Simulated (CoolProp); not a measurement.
R1123 at 236.88 K and 0.187 MPa is throttled through a valve to 0.106 MPa with no heat exchange. Each further row changes one setting.

Model: reference Helmholtz-energy equation of state, Akasaka 2020, in CoolProp.

| case | temperature change (K) | final density (kg/m³) |
|---|---|---|
| as stated | [?] | [?] |
| outlet pressure 0.0318 MPa | [?] | [?] |
| outlet pressure 0.138 MPa | [?] | [?] |

Complete the blanks.


- as stated, temperature change (K): -2.3
- as stated, final density (kg/m³): 4.58
- outlet pressure 0.0318 MPa, temperature change (K): -4.4
- outlet pressure 0.0318 MPa, final density (kg/m³): 1.36
- outlet pressure 0.138 MPa, temperature change (K): -1.4
- outlet pressure 0.138 MPa, final density (kg/m³): 5.99
